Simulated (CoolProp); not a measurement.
A single-stage vapour-compression cycle with the fluid: evaporating at 269.15 K (dew point), condensing at 305.15 K (bubble point), superheat 2 K, subcooling 5 K, compressor efficiency 0.65, no pressure losses. The same conditions are run with several fluids, on thermodynamics alone (safety and materials aside).

The numbers come from the reference Helmholtz-energy equation of state of each fluid (R143a: Lemmon and Jacobsen 2000; n-butane: Bücker 2006; R1123: Akasaka 2020; CH3F (R41): Lemmon 2006; R410A: Lemmon 2003; isobutane: Bücker 2006) in CoolProp. Blends and air are pseudo-pure fits.

| fluid | cooling COP | pressure ratio | discharge temperature (K) | refrigerating effect (kJ/kg) | volumetric capacity (kJ/m³) |
|---|---|---|---|---|---|
| R143a | 4.02 | … | 322.5 | 145 | 3450 |
| n-butane | 4.37 | 3.40 | 318.5 | 318 | 754 |
| R1123 | 3.81 | 2.61 | … | 130 | 5480 |
| CH3F (R41) | 3.51 | 2.46 | 348.9 | 262 | 9680 |
| R410A | 4.03 | 2.84 | 336.4 | 179 | … |
| isobutane | 4.31 | 3.15 | … | 288 | 1060 |

Q: Fill in the missing entries.

A: 
- R143a, pressure ratio: 2.76
- R1123, discharge temperature (K): 326.5
- R410A, volumetric capacity (kJ/m³): 4740
- isobutane, discharge temperature (K): 316.9
